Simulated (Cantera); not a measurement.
# Equilibrium for silicon etching in halogen gases: Si + HBr + N₂

Feed: 1 mol Si, 8.8 mol HBr, 0.11 mol N₂, equilibrated at 22.0 mbar.

Method: chemical equilibrium by Gibbs-energy minimisation in Cantera with the NASA 1993 tables (ideal gas, pure condensed phases). Candidate condensed phases: Br₂, Si, Si₃N₄; 28 gas species. The tables' values for SiBr₃, SiBr are old estimates; treat these amounts as uncertain. Equilibrium is a limit: real reactors are often held back by kinetics, nucleation or transport.

```csv
T (K),x HBr,x H₂,x SiBr₄,x SiBr₂,x Br,x N₂,x SiBr₃
1198,0.612,0.248,0.120,0.00259,0.000660,0.0139,0.00213
1248,0.619,0.241,0.113,0.00702,0.00125,0.0138,0.00387
1298,0.631,0.229,0.101,0.0158,0.00231,0.0136,0.00617
1348,0.649,0.211,0.0832,0.0293,0.00419,0.0134,0.00850
1398,0.668,0.192,0.0631,0.0454,0.00740,0.0132,0.0102
1448,0.684,0.173,0.0441,0.0615,0.0126,0.0129,0.0109
1498,0.693,0.159,0.0284,0.0755,0.0204,0.0126,0.0106
1548,0.693,0.150,0.0169,0.0862,0.0313,0.0124,0.00952
1598,0.683,0.147,0.00945,0.0936,0.0453,0.0122,0.00800
1648,0.666,0.149,0.00501,0.0981,0.0625,0.0121,0.00642
1698,0.642,0.155,0.00258,0.100,0.0825,0.0119,0.00499
```
x: gas mole fraction; nothing condenses.

From 1198 K to 1698 K nothing is condensed. The main Si-bearing gas is SiBr₄ at 1198 K and SiBr₂ at 1698 K.
